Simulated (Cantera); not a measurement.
Carbon deposition, reforming and gasification: C₂H₄ + O₂ + N₂ + H₂

Input: 1 mol C₂H₄, 1 mol O₂, 0.21 mol N₂, 6.1 mol H₂, equilibrated at 352 °C and 1 atm.

Method: chemical equilibrium by Gibbs-energy minimisation in Cantera with the NASA 1993 tables (ideal gas, pure condensed phases). Candidate condensed phases: C, C₆H₆, C₇H₈, C₈H₁₈, H₂O; 136 gas species. Kinetics and transport are ignored.

```yaml
x(H₂): 0.332
x(CH₄): 0.317
x(H₂O): 0.317
x(N₂): 0.0328
x(NH₃): 0.000967
x(CO₂): 0.000157
x(CO): 7.97e-6
gas_amount: 6.306 mol
log10 activity of C(graphite) (absent): -1.23
```
